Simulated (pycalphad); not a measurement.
An equivalent pycalphad script:

```python
from pycalphad import Database, equilibrium, calculate, variables as v
import numpy as np
db = Database('COST507.tdb')
comps = ['AL', 'SI', 'C', 'VA']
phases = ['AL4C3', 'AL4SIC4', 'AL8SIC7', 'CSI', 'DIAMOND_A4', 'FCC_A1', 'GRAPHITE', 'LIQUID']
eq = equilibrium(db, comps, phases, {v.X('SI'): 0.076, v.X('C'): 0.0468, v.T: np.arange(1850, 499, -75), v.P: 101325, v.N: 1}, output=['HM', 'SM'])
```

Computed with pycalphad from the COST 507 light-alloy database (1999), at 1 atm. These are 1990s assessments: newer ones move some temperatures and phases. Amounts are mole fractions of atoms.

Results at three of the temperatures:

```
T = 950.00 K, P = 101325 Pa, N = 1 mol of atoms
G = -41057 J/mol, H = 25889 J/mol, S = 70.47 J/(mol K)  (SER reference)
chemical potentials (J/mol): Al -39731, Si -37223, C -72140
phase             fraction      x(Al)      x(Si)       x(C)
LIQUID              0.8930     0.9224     0.0776   7.88e-10
AL8SIC7             0.1070     0.5000     0.0625     0.4375
```

```
T = 800.00 K, P = 101325 Pa, N = 1 mol of atoms
G = -31615 J/mol, H = 10200 J/mol, S = 52.27 J/(mol K)  (SER reference)
chemical potentials (J/mol): Al -30239, Si -21475, C -73875
phase             fraction      x(Al)      x(Si)       x(C)
FCC_A1              0.8386     0.9902     0.0098   2.74e-13
AL4SIC4             0.1053     0.4444     0.1111     0.4444
DIAMOND_A4          0.0561    3.3e-07     1.0000   1.94e-11
```

```
T = 500.00 K, P = 101325 Pa, N = 1 mol of atoms
G = -17913 J/mol, H = 1376 J/mol, S = 38.58 J/(mol K)  (SER reference)
chemical potentials (J/mol): Al -15579, Si -10615, C -73517
phase             fraction      x(Al)      x(Si)       x(C)
FCC_A1              0.8238     0.9999   0.000131      1e-14
AL8SIC7             0.1070     0.5000     0.0625     0.4375
DIAMOND_A4          0.0692   1.22e-11     1.0000      1e-14
```

Changes of the phase set, refined by bisection:

```json
[
 {"T (°C)": "1213.8", "phases above": "AL4C3 + liquid", "phases below": "AL4C3 + AL8SIC7 + liquid"},
 {"T (°C)": "1173.6", "phases above": "AL4C3 + AL8SIC7 + liquid", "phases below": "AL8SIC7 + liquid"},
 {"T (°C)": "609.4", "phases above": "AL8SIC7 + liquid", "phases below": "AL8SIC7 + fcc + liquid"},
 {"T (°C)": "604.5", "phases above": "AL8SIC7 + fcc + liquid", "phases below": "AL4SIC4 + fcc + liquid"},
 {"T (°C)": "577.0", "phases above": "AL4SIC4 + fcc + liquid", "phases below": "AL4SIC4 + diamond (Si) + fcc"},
 {"T (°C)": "424 ± 1", "phases above": "AL4SIC4 + diamond (Si) + fcc", "phases below": "AL8SIC7 + diamond (Si) + fcc"}
]
```

Database names, with the compositions (at.%) that they take in these runs: AL4C3: Al 57 C 43; AL8SIC7: Al 50 C 44 Si 6; AL4SIC4: Al 44 C 44 Si 11. FCC_A1 is fcc; DIAMOND_A4 is diamond (Si).
